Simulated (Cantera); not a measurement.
## Ignition delay

Mixture: C₂H₄ : O₂ : N₂ = 1 : 2.73 : 10.3 (molar parts), equivalence ratio 1.1, at 1.00 bar, adiabatic and at constant pressure. Ignition delay is the time to a rise of 400 K.

Detailed kinetics in Cantera: GRI-Mech 3.0 (53 species, 325 reactions). GRI-Mech 3.0 was tuned for natural gas; its chemistry of ethylene as a main component is partial and can be far from experiment. Where the delays flatten at high temperature, the 400 K rule measures the pace of heat release, not the induction time.

```
T0 (K)  delay (ms)
------  ----------
1275         0.134
1350        0.0703
1425        0.0448
1500        0.0314
1575        0.0234
1650        0.0182
1725        0.0145
1800        0.0118
1875       0.00981
1950       0.00823
```

```
Quantity                                                Value
--------------------------------------------------  ---------
apparent activation energy between 1800 and 1950 K  70 kJ/mol
```
